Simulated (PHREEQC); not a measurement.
## Acid rinse or clean: an equilibrium model

Make-up at 20 °C: 0.24 mol/kgw HNO3, 0.00037 mol/kgw FeCl3 and 0.00051 mol/kgw MnSO4. Closed to the air; pH follows from the charge balance.

Equilibrium calculation in PHREEQC: ion-association model, phreeqc.dat.

### Question
Give the saturation index SI = log(IAP/K) of Goethite (FeOOH), Hematite (Fe2O3), before anything precipitates. Which could form?

### Answer
Goethite -1.40; Hematite -0.82. All of them are undersaturated. (pH 0.72.)

A positive SI says that a solid can form, not how fast.
